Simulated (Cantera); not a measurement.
# Counterflow diffusion flame

A counterflow diffusion flame at 210000 Pa, nozzles 20 mm apart: fuel side C₂H₄ = 1 (molar parts) at 473 K, oxidiser side O₂ : N₂ = 0.26 : 0.74 (molar parts) at 700 K, fuel mass flux 1.3 times the oxidiser's; mixture-averaged transport, no radiation.

Cantera simulation using GRI-Mech 3.0 (53 species, 325 reactions); the numbers are that mechanism's predictions, not measurements. GRI-Mech 3.0 was tuned for natural gas; its chemistry of ethylene as a main component is partial and can be far from experiment. GRI-Mech 3.0 has no aromatics or soot, which form on the fuel side of real flames. The maximum strain rate includes the flame's own expansion and is several times the mean.

```
oxidiser flux (kg/m²/s)  max strain (1/s)  mean strain (1/s)  T max (K)  peak x OH  peak x H  peak x NO  peak x CO  peak x C₂H₂
-----------------------  ----------------  -----------------  ---------  ---------  --------  ---------  ---------  -----------
0.53                                  283               48.3       2613     0.0155   0.00636    0.00186      0.163        0.107
0.78                                  409               71.1       2587     0.0156   0.00655    0.00145      0.158        0.107
1.2                                   617                109       2560     0.0158   0.00689    0.00118      0.152        0.108
1.7                                   862                155       2538     0.0159   0.00720    0.00103      0.148        0.107
2.6                                  1290                237       2516     0.0159   0.00763   0.000896      0.143        0.107
3.8                                  1860                346       2498     0.0159   0.00807   0.000805      0.140        0.107
5.6                                  2690                510       2478     0.0159   0.00850   0.000717      0.136        0.106
```
x: mole fraction; the columns are a selection and need not sum to one.
